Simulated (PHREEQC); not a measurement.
Part of a PHREEQC output (ion-association model, wateq4f.dat) (species under 1e-09 mol/kgw left out):

```
Initial solution 1.

-----------------------------Solution composition------------------------------

	Elements           Molality       Moles

	Cl                1.100e-04   1.100e-04
	F                 4.298e-02   4.298e-02
	N(-3)             2.000e-02   2.000e-02
	Na                1.100e-03   1.100e-03
	Si                1.300e-04   1.300e-04

----------------------------Description of solution----------------------------

                                       pH  =   3.165      Charge balance
                                       pe  =   4.000
                        Activity of water  =   0.999
                 Ionic strength (mol/kgw)  =   2.199e-02
                       Mass of water (kg)  =   1.000e+00
                 Total alkalinity (eq/kg)  =  -2.199e-02
                       Temperature (°C)  =  25.00
                  Electrical balance (eq)  =  -4.705e-16
 Percent error, 100*(Cat-|An|)/(Cat+|An|)  =  -0.00
                               Iterations  =  12
                                  Total H  = 1.111139e+02
                                  Total O  = 5.550622e+01

----------------------------Distribution of species----------------------------

                                               Log       Log       Log    mole V
   Species          Molality    Activity  Molality  Activity     Gamma  cm³/mol

   H+              7.716e-04   6.837e-04    -3.113    -3.165    -0.053      0.00
   H2O             5.551e+01   9.989e-01     1.744    -0.000     0.000     18.07
Cl            1.100e-04
   Cl-             1.100e-04   9.486e-05    -3.959    -4.023    -0.064     (0)
F             4.298e-02
   F-              2.012e-02   1.734e-02    -1.696    -1.761    -0.065     (0)
   HF              1.769e-02   1.778e-02    -1.752    -1.750     0.002     (0)
   HF2-            1.372e-03   1.183e-03    -2.863    -2.927    -0.065     (0)
   H2F2            8.194e-04   8.236e-04    -3.087    -3.084     0.002     (0)
   SiF6-2          1.300e-04   7.424e-05    -3.886    -4.129    -0.243     (0)
   NaF             9.393e-06   9.441e-06    -5.027    -5.025     0.002     (0)
N(-3)         2.000e-02
   NH4+            2.000e-02   1.732e-02    -1.699    -1.761    -0.063     (0)
   NH3             1.444e-08   1.444e-08    -7.841    -7.841     0.000     (0)
Na            1.100e-03
   Na+             1.091e-03   9.463e-04    -2.962    -3.024    -0.062     (0)
   NaF             9.393e-06   9.441e-06    -5.027    -5.025     0.002     (0)
Si            1.300e-04
   SiF6-2          1.300e-04   7.424e-05    -3.886    -4.129    -0.243     (0)

------------------------------Saturation indices-------------------------------

  Phase               SI** log IAP   log K(298 K,   1 atm)

  Chalcedony       -7.53    -11.08   -3.55  SiO2
  Cristobalite     -7.50    -11.08   -3.59  SiO2
  H2(g)           -14.33    -17.48   -3.15  H2
  H2O(g)           -1.51     -0.00    1.51  H2O
  Halite           -8.63     -7.05    1.58  NaCl
  NH3(g)           -9.61     -7.84    1.77  NH3
  O2(g)           -54.53    -57.42   -2.89  O2
  Quartz           -7.10    -11.08   -3.98  SiO2
  Silicagel        -8.07    -11.08   -3.02  SiO2
  SiO2(a)          -8.37    -11.08   -2.71  SiO2

**For a gas, SI = log10(fugacity). Fugacity = pressure * phi / 1 atm.
  For ideal gases, phi = 1.
```

What share of the F does its main species hold, and what mean charge does dissolved F carry?

F- holds 47 % of the F; over all its species the charge per F is -0.51.

This is a speciation only: nothing precipitates in the calculation. SiF6-2 is the database's only silicon fluoride. Rows of some solids may be left out of the saturation table. The pe isn't typed and stays at its default of 4, so the indices of metals, sulfur and redox gases mean little.
